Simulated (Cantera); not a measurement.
Input: 1 mol Ti, 0.26 mol N2, 5.1 mol H2, equilibrated at 0.350 bar.

Cantera equilibrium calculation (NASA polynomials, part measured and part estimated; ideal gas, pure solids and liquids). Candidate condensed phases: Ti, TiN; 10 gas species. Mutual solubility and eutectic melting of coexisting phases are not modelled. TiN: taken at fixed stoichiometry. Condensed phases not in the tables: Ti2N, N, O or C dissolved in the metal. Kinetics and transport are ignored. All values below are at 1525 °C.

Base state: H2 0.999, H 0.000595 (mole fractions); condensed: Ti(β) + TiN(s).

Task: What changes in the equilibrium state with this change: Ti replaced by TiCl4?

Result: 
| species | before | after |
|---|---|---|
| H2 | 0.999 | 0.585 |
| HCl | 0 | 0.322 |
| TiCl3 | 0 | 0.0718 |
| TiCl4 | 0 | 0.0107 |
| N2 | <1e-9 | 0.00742 |
| TiCl2 | 0 | 0.00263 |
| Cl | 0 | 0.000192 |
| H | 0.000595 | 0.000455 |
| Ti(β), mol | 0.480 | 0 |
| TiN(s), mol | 0.520 | 0.419 |
The tables' values for TiCl2 are old estimates; treat these amounts as uncertain. Further candidate phases: NH4Cl, TiCl2, TiCl3, TiCl4.

Task: What changes in the equilibrium state with this change: pressure from 0.350 bar to 1.50 mbar?

Result: 
| species | before | after |
|---|---|---|
| H2 | 0.999 | 0.991 |
| H | 0.000595 | 0.00905 |
| Ti | 1.35e-6 | 0.000315 |
| Ti(β), mol | 0.480 | 0.478 |
| TiN(s), mol | 0.520 | 0.520 |
